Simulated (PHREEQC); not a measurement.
Predominance of Ca at 25 °C: total Ca 2e-05 mol/kgw, in an inert sodium salt; pH is set by adding NaOH or an inert acid, and the ionic strength runs from 0.0011 to 0.62 mol/kgw over the map. No CO2 enters from the air. The second axis is log10 of total P in mol/kgw; Ca is present as Ca, under 0.21 atm of O2. Only these solids could form: Portlandite, Hydroxyapatite.  Each point names the form that holds most of the Ca.

The numbers come from PHREEQC with the ion-association model, wateq4f.dat.

```
log total P | pH from 1 to 13 in steps of 0.75
  -1.2 | aaaaaaaaccbbbbdbb
 -1.53 | aaaaaaaaccbbbbbbb
 -1.87 | aaaaaaaaacbbbbbbb
  -2.2 | aaaaaaaaaabbbbbbb
 -2.53 | aaaaaaaaaabbbbbbb
 -2.87 | aaaaaaaaaabbbbbbb
  -3.2 | aaaaaaaaaabbbbbbb
 -3.53 | aaaaaaaaaabbbbbbb
 -3.87 | aaaaaaaaaaabbbbbb
  -4.2 | aaaaaaaaaaabbbbbb
 -4.53 | aaaaaaaaaaabbbbbb
 -4.87 | aaaaaaaaaaaabbbbb
  -5.2 | aaaaaaaaaaaaabbbb
```

Key: a = Ca+2, b = Hydroxyapatite (solid), c = CaHPO4 (aq), d = CaPO4-.

Phases and species missing from the database can't appear, and slow reactions may keep a real system off this map. H3PO4, which wateq4f.dat lacks, is added to it with the constant of phreeqc.dat.
